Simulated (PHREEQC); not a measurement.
PHREEQC input (ion-association model, wateq4f.dat):

```
SOLUTION 1
  temp 25
  units mol/kgw
  pH 7 charge
  F 0.0932
  Si 0.0022
  C(4) 1 CO2(g) -3.5
END
```

Output (species under 1e-08 mol/kgw left out):

```
Initial solution 1.

-----------------------------Solution composition------------------------------

	Elements           Molality       Moles

	C(4)              1.074e-05   1.074e-05  Equilibrium with CO2(g)
	F                 9.320e-02   9.320e-02
	Si                2.200e-03   2.200e-03

----------------------------Description of solution----------------------------

                                       pH  =   2.040      Charge balance
                                       pe  =   4.000
                        Activity of water  =   0.999
                 Ionic strength (mol/kgw)  =   1.227e-02
                       Mass of water (kg)  =   1.000e+00
                 Total alkalinity (eq/kg)  =  -9.320e-02
                       Total CO2 (mol/kg)  =   1.074e-05
                       Temperature (°C)  =  25.00
                  Electrical balance (eq)  =   5.204e-18
 Percent error, 100*(Cat-|An|)/(Cat+|An|)  =   0.00
                               Iterations  =  22
                                  Total H  = 1.110968e+02
                                  Total O  = 5.550624e+01

----------------------------Distribution of species----------------------------

                                               Log       Log       Log    mole V
   Species          Molality    Activity  Molality  Activity     Gamma  cm³/mol

   H+              1.007e-02   9.126e-03    -1.997    -2.040    -0.043      0.00
   H2O             5.551e+01   9.986e-01     1.744    -0.001     0.000     18.07
C(4)          1.074e-05
   CO2             1.074e-05   1.077e-05    -4.969    -4.968     0.001     (0)
F             9.320e-02
   HF              5.659e-02   5.675e-02    -1.247    -1.246     0.001     (0)
   H2F2            8.368e-03   8.391e-03    -2.077    -2.076     0.001     (0)
   F-              4.653e-03   4.146e-03    -2.332    -2.382    -0.050     (0)
   SiF6-2          2.200e-03   1.417e-03    -2.658    -2.849    -0.191     (0)
   HF2-            1.013e-03   9.027e-04    -2.994    -3.044    -0.050     (0)
Si            2.200e-03
   SiF6-2          2.200e-03   1.417e-03    -2.658    -2.849    -0.191     (0)

------------------------------Saturation indices-------------------------------

  Phase               SI** log IAP   log K(298 K,   1 atm)

  Chalcedony       -7.03    -10.58   -3.55  SiO2
  CO2(g)           -3.50     -4.97   -1.47  CO2
  Cristobalite     -6.99    -10.58   -3.59  SiO2
  H2(g)           -12.08    -15.23   -3.15  H2
  H2O(g)           -1.51     -0.00    1.51  H2O
  O2(g)           -59.03    -61.92   -2.89  O2
  Quartz           -6.60    -10.58   -3.98  SiO2
  Silicagel        -7.56    -10.58   -3.02  SiO2
  SiO2(a)          -7.87    -10.58   -2.71  SiO2

**For a gas, SI = log10(fugacity). Fugacity = pressure * phi / 1 atm.
  For ideal gases, phi = 1.
```

No solid was allowed to form. wateq4f.dat counts part of the HF as a dimer, H2F2, which phreeqc.dat doesn't know; its constant is uncertain. SiF6-2 is the database's only silicon fluoride. Rows of some solids may be left out of the saturation table. The pe isn't typed and stays at its default of 4, so the indices of metals, sulfur and redox gases mean little.
